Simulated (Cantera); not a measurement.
A Cantera script and what it prints.

```python
import numpy as np
import cantera as ct

gas_names = """
    C CCL CCL2 CCL3 CCL4 CH CHCL CHCL3 CH2 CH2CL2 CH3 CH3CL CH4 C2 C2CL2 C2CL4 C2CL6 C2H C2HCL
    C2H2,acetylene C2H2,vinylidene C2H3,vinyl C2H4 C2H5 C2H6 C3 C3H3,propargyl C3H4,allene C3H4,propyne
    C3H4,cyclo- C3H5,allyl C3H6,propylene C3H6,cyclo- C3H7,n-propyl C3H7,i-propyl C3H8 C4 C4H2
    C4H4,1,3-cyclo- C4H6,butadiene C4H6,2-butyne C4H6,cyclo- C4H8,1-butene C4H8,cis2-buten
    C4H8,tr2-butene C4H8,isobutene C4H8,cyclo- C4H9,n-butyl C4H9,i-butyl C4H9,s-butyl C4H9,t-butyl
    C4H10,isobutane C4H10,n-butane C5 C5H6,1,3cyclo- C5H8,cyclo- C5H10,1-pentene C5H10,cyclo-
    C5H11,pentyl C5H11,t-pentyl C5H12,n-pentane C5H12,i-pentane CH3C(CH3)2CH3 C6H2 C6H5,phenyl C6H6
    C6H10,cyclo- C6H12,1-hexene C6H12,cyclo- C6H13,n-hexyl C7H7,benzyl C7H8 C7H14,1-heptene
    C7H15,n-heptyl C7H16,n-heptane C8H8,styrene C8H10,ethylbenz C8H16,1-octene C8H17,n-octyl
    C8H18,isooctane C8H18,n-octane C9H19,n-nonyl C10H8,naphthale C10H21,n-decyl C12H9,o-bipheny
    C12H10,bipheny CL CL2 H HCL H2 Si SiC SiC2 SiC4H12 SiCL SiCL2 SiCL3 SiCL4 SiH SiHCL3 SiH2 SiH2CL2
    SiH3 SiH3CL SiH4 Si2 Si2C Si3
""".split()
cond_names = """
    C(gr) C6H6(L) C7H8(L) C8H18(L),n-octa Si(cr) Si(L) SiC(b)
""".split()


def load(file, names, dense=False):
    # The tables refer to 1 bar. Condensed volumes are neglected.
    table = {s.name: s for s in ct.Species.list_from_file(file)}
    out = []
    for n in names:
        d = dict(table[n].input_data)
        d["thermo"] = dict(d["thermo"], **{"reference-pressure": 1e5})
        if dense:
            d["equation-of-state"] = {"model": "constant-volume", "density": "1e6 g/cm^3"}
        out.append(ct.Species.from_dict(d))
    return out


gas = ct.Solution(thermo="ideal-gas", species=load("nasa_gas.yaml", gas_names))
cond = {s.name: ct.Solution(thermo="fixed-stoichiometry", species=[s], name=s.name)
        for s in load("nasa_condensed.yaml", cond_names, dense=True)}
atoms = {
    'SiH2Cl2': {'Si': 1, 'H': 2, 'CL': 2},
    'C3H8': {'C': 3, 'H': 8},
    'H2': {'H': 2},
    'C2H4': {'C': 2, 'H': 4},
}
top_T = {'C(gr)': 4500, 'SiC(b)': 3050}  # K; cautious upper limits of use, not melting points


def equilibrate(T, P, feed):
    n = {}
    for name, mol in feed.items():
        for a, k in atoms[name].items():
            n[a] = n.get(a, 0.0) + k * mol
    gas.TPX = T, P, n
    mass = sum(n.values()) * gas.mean_molecular_weight
    gas.equilibrate("TP")
    valid = [c for c in cond.values() if c.min_temp <= T <= top_T.get(c.name, c.max_temp)]
    mix = ct.Mixture([(gas, mass / gas.mean_molecular_weight)] + [(c, 0.0) for c in valid])
    mix.T, mix.P = T, P
    mix.equilibrate("TP", solver="gibbs", rtol=1e-10, max_steps=50000)
    return mix


results = []
T = 2400  # K
P = 10000  # Pa
for m in [0.045, 0.064, 0.091, 0.13, 0.18, 0.26, 0.37, 0.52, 0.74, 1]:
    feed = {'SiH2Cl2': 1, 'C3H8': 0.16, 'H2': 64, 'C2H4': m}  # mol
    mix = equilibrate(T, P, feed)
    results.append((T, P, feed, dict(zip(mix.species_names, mix.species_moles))))

top = {s: max(r[3][s] / sum(r[3][g] for g in gas_names) for r in results) for s in gas_names}
cols = sorted((s for s in top if top[s] > 0.001), key=lambda s: -top[s])[:8]
seen = [c for c in cond_names if any(r[3].get(c, 0) > 1e-12 for r in results)]
print("log10 of partial pressures in bar; condensed amounts in mol")
print(f"{'n(C2H4)':>10s}" + "".join(f"{s[:9]:>10s}" for s in cols + seen))
for T, P, feed, n in results:
    ng = sum(n[g] for g in gas_names)
    print(f"{feed['C2H4']:10.4g}" + "".join(f"{np.log10(max(n[s] / ng * P / 1e5, 1e-99)):10.3f}" for s in cols)
          + "".join(f"{n.get(c, 0):10.4g}" for c in seen))
```

Output:

```
log10 of partial pressures in bar; condensed amounts in mol
   n(C2H4)        H2         H       HCL        Si C2H2,acet        CL     C(gr)    SiC(b)
     0.045    -1.040    -2.318    -2.574    -3.119    -3.738    -3.999         0     0.199
     0.064    -1.040    -2.318    -2.573    -3.132    -3.711    -3.999         0    0.2209
     0.091    -1.040    -2.318    -2.573    -3.150    -3.675    -3.998         0    0.2505
      0.13    -1.040    -2.318    -2.572    -3.176    -3.623    -3.997         0      0.29
      0.18    -1.040    -2.318    -2.571    -3.208    -3.559    -3.997         0    0.3352
      0.26    -1.040    -2.318    -2.571    -3.256    -3.464    -3.996         0    0.3958
      0.37    -1.040    -2.318    -2.570    -3.314    -3.348    -3.995         0    0.4598
      0.52    -1.040    -2.319    -2.570    -3.380    -3.216    -3.995         0    0.5209
      0.74    -1.040    -2.319    -2.572    -3.389    -3.197    -3.997    0.3887     0.526
         1    -1.040    -2.318    -2.575    -3.389    -3.197    -4.001    0.9038    0.5228
```

These are equilibrium values from Cantera (NASA tables, ideal gas, pure condensed phases), not measurements of a reactor. The tables' values for SiCl are old estimates; treat these amounts as uncertain. Gases not in the tables: Si2H6 and higher silanes.
